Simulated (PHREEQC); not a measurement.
# Brackish or sea water: speciation

A made-up water analysis in mg/kgw, 25 °C, pH 6.9: Na 12400; K 45.4; Ca 197; Mg 898; Cl 21500; S(6) as SO4 461; Alkalinity as HCO3 373; B 3.38; Ba 2.75; Li 5.81; Si as SiO2 4.24.

Valence states are taken as typed.

The numbers come from PHREEQC with the ion-association model, phreeqc.dat.

```json
{
  "ionic_strength": "0.662 mol/kgw",
  "activity_of_water": "0.980",
  "specific_conductance": "52200 µS/cm",
  "density": "1.022 g/cm³",
  "charge_balance_error": "0.2 %"
}
```

```tsv
species	molality	activity	log γ
Cl-	0.606	0.383	-0.199
Na+	0.537	0.386	-0.144
Mg+2	0.0354	0.0102	-0.540
HCO3-	0.00477	0.00323	-0.170
Ca+2	0.00476	0.00119	-0.601
SO4-2	0.00248	0.000454	-0.737
NaSO4-	0.00130	0.000878	-0.170
K+	0.00116	0.000723	-0.204
MgSO4	0.000934	0.00109	0.066
Li+	0.000836	0.000579	-0.159
CO2	0.000800	0.000932	0.066
MgHCO3+	0.000611	0.000385	-0.201
```

This is a speciation only: nothing precipitates in the calculation. The solution is supersaturated, for example in Barite, so a real one may precipitate; this is no full list.
